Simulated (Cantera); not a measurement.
Mixture: C2H4 : O2 : N2 = 1 : 2.73 : 10.3 (molar parts), equivalence ratio 1.1, at 10.0 bar, adiabatic and at constant volume. Ignition delay is the time to a rise of 400 K.

Computed with Cantera and GRI-Mech 3.0 (53 species, 325 reactions). GRI-Mech 3.0 was tuned for natural gas; its chemistry of ethylene as a main component is partial and can be far from experiment.

Task: At T0 = 1750 K, what is the delay, and which 8 reactions control it most (d ln τ / d ln k, from doubling and halving each rate constant)?

Result: The delay is 1.51 µs.
```
reaction                  d ln τ / d ln k   faster rate
------------------------  ---------------  ------------
C2H3 + O2 <=> CH2CHO + O            -0.47   shortens it
C2H4 + O <=> CH2CHO + H             -0.34   shortens it
H + O2 <=> O + OH                   -0.32   shortens it
C2H4 + O <=> CH3 + HCO               0.25  lengthens it
C2H3 + O2 <=> CH2O + HCO             0.21  lengthens it
HCO + M <=> CO + H + M              -0.17   shortens it
C2H4 + OH <=> C2H3 + H2O            -0.14   shortens it
HCO + O2 <=> CO + HO2                0.14  lengthens it
```
